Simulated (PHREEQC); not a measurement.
PHREEQC input (ion-association model, wateq4f.dat):

```
SOLUTION 1
  temp 10
  units mol/kgw
  pH 7 charge
  F 0.00159
  Na 0.00049
  Cl 0.00039
END
```

Output (species under 1e-12 mol/kgw left out):

```
Initial solution 1.

-----------------------------Solution composition------------------------------

	Elements           Molality       Moles

	Cl                3.900e-04   3.900e-04
	F                 1.590e-03   1.590e-03
	Na                4.900e-04   4.900e-04

----------------------------Description of solution----------------------------

                                       pH  =   3.130      Charge balance
                                       pe  =   4.000
                        Activity of water  =   1.000
                 Ionic strength (mol/kgw)  =   1.259e-03
                       Mass of water (kg)  =   1.000e+00
                 Total alkalinity (eq/kg)  =  -1.490e-03
                       Temperature (°C)  =  10.00
                  Electrical balance (eq)  =  -8.894e-18
 Percent error, 100*(Cat-|An|)/(Cat+|An|)  =  -0.00
                               Iterations  =   7
                                  Total H  = 1.110139e+02
                                  Total O  = 5.550622e+01

----------------------------Distribution of species----------------------------

                                               Log       Log       Log    mole V
   Species          Molality    Activity  Molality  Activity     Gamma  cm³/mol

   H+              7.694e-04   7.416e-04    -3.114    -3.130    -0.016      0.00
   OH-             4.102e-12   3.944e-12   -11.387   -11.404    -0.017     (0)
   H2O             5.551e+01   9.999e-01     1.744    -0.000     0.000     18.02
Cl            3.900e-04
   Cl-             3.900e-04   3.751e-04    -3.409    -3.426    -0.017     (0)
F             1.590e-03
   F-              8.671e-04   8.339e-04    -3.062    -3.079    -0.017     (0)
   HF              7.140e-04   7.142e-04    -3.146    -3.146     0.000     (0)
   H2F2            2.241e-06   2.242e-06    -5.650    -5.649     0.000     (0)
   HF2-            2.054e-06   1.976e-06    -5.687    -5.704    -0.017     (0)
   NaF             2.260e-07   2.261e-07    -6.646    -6.646     0.000     (0)
Na            4.900e-04
   Na+             4.898e-04   4.712e-04    -3.310    -3.327    -0.017     (0)
   NaF             2.260e-07   2.261e-07    -6.646    -6.646     0.000     (0)

------------------------------Saturation indices-------------------------------

  Phase               SI** log IAP   log K(283 K,   1 atm)

  H2(g)           -14.26    -17.34   -3.08  H2
  H2O(g)           -1.92     -0.00    1.92  H2O
  Halite           -8.30     -6.75    1.55  NaCl
  O2(g)           -60.03    -62.79   -2.77  O2

**For a gas, SI = log10(fugacity). Fugacity = pressure * phi / 1 atm.
  For ideal gases, phi = 1.
```

This is a speciation only: nothing precipitates in the calculation. Complexes and solids missing from the database can't appear. Away from 25 °C the constants follow the database's enthalpies or fits; those with neither stay at their 25 °C values. Rows of some solids may be left out of the saturation table. The pe isn't typed and stays at its default of 4, so the indices of metals, sulfur and redox gases mean little. Solids whose constants lack an enthalpy keep their 25 °C log K in the table.
